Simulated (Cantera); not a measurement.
Cantera with NASA thermochemical tables; ideal gases at 1 bar, condensed phases pure. Values are per mole of reaction as written; species without (g) are pure solids or liquids, kept so even where they would boil at 1 bar.

2 N₂O(g) + 3 ZrO₂ ⇌ 3 Zr + 4 NO₂(g), with ΔH° = 3265.9 kJ and ΔS° = 486.0 J/K at 300 K.

Task: How far is the shortcut ΔG° ≈ ΔH°(300 K) − T·ΔS°(300 K) from the full temperature-dependent value at 2150, 2200, 2250, 2300, 2350, 2400, 2450, 2500, 2550 K?

Result: 
```tsv
T (K)	shortcut (kJ)	full (kJ)	difference (kJ)	difference in log10 K	condensed phases
2150	2221.1	2303.1	-82.0	1.99	ZrO₂(tetragonal), Zr(l)
2200	2196.8	2280.7	-83.9	1.99	ZrO₂(tetragonal), Zr(l)
2250	2172.5	2258.2	-85.7	1.99	ZrO₂(tetragonal), Zr(l)
2300	2148.2	2235.8	-87.6	1.99	ZrO₂(tetragonal), Zr(l)
2350	2123.9	2213.3	-89.4	1.99	ZrO₂(tetragonal), Zr(l)
2400	2099.6	2190.8	-91.2	1.98	ZrO₂(tetragonal), Zr(l)
2450	2075.3	2168.3	-93.0	1.98	ZrO₂(tetragonal), Zr(l)
2500	2051.0	2145.7	-94.8	1.98	ZrO₂(tetragonal), Zr(l)
2550	2026.7	2123.2	-96.5	1.98	ZrO₂(tetragonal), Zr(l)
```
The shortcut ignores heat capacities and the phase changes listed.
